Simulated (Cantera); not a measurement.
A perfectly stirred reactor is fed with 2.40 % C₂H₆, 20.5 % O₂, 77.1 % N₂, equivalence ratio 0.41, at 500000 Pa; it is adiabatic with a 348 K inlet, and is followed from long to short residence time, starting on the burning branch (τ in s: 0.29, 0.092, 0.029, 0.0093, 0.003, 0.00094, 0.0003, 9.6e-05, 3e-05, 9.7e-06).

Cantera simulation using GRI-Mech 3.0 (53 species, 325 reactions); the numbers are that mechanism's predictions, not measurements.

x: mole fraction; the columns are a selection and need not sum to one.

```tsv
τ (s)	T (K)	x C₂H₆	x O₂	x CH₂CO	x C₂H₄	x O	x C₂H₂
0.29	1357	4.93e-6	0.120	[?]	1.82e-5	1.87e-6	2.43e-6
0.092	1350	1.42e-5	0.120	[?]	4.71e-5	3.75e-6	3.56e-6
0.029	1326	4.87e-5	0.122	[?]	0.000136	6.37e-6	5.02e-6
0.0093	348	0.0240	0.205	<1e-12	<1e-12	<1e-12	<1e-12
0.0030	348	0.0240	0.205	<1e-12	<1e-12	<1e-12	<1e-12
0.00094	348	0.0240	0.205	<1e-12	<1e-12	<1e-12	<1e-12
0.00030	348	0.0240	0.205	<1e-12	<1e-12	<1e-12	<1e-12
9.6e-5	348	0.0240	0.205	<1e-12	<1e-12	<1e-12	<1e-12
3.0e-5	348	0.0240	0.205	<1e-12	<1e-12	<1e-12	<1e-12
9.7e-6	348	0.0240	0.205	<1e-12	<1e-12	<1e-12	<1e-12
```

Complete the blanks.


- 0.29, x CH₂CO: 8.37e-6
- 0.092, x CH₂CO: 2.28e-5
- 0.029, x CH₂CO: 7.00e-5
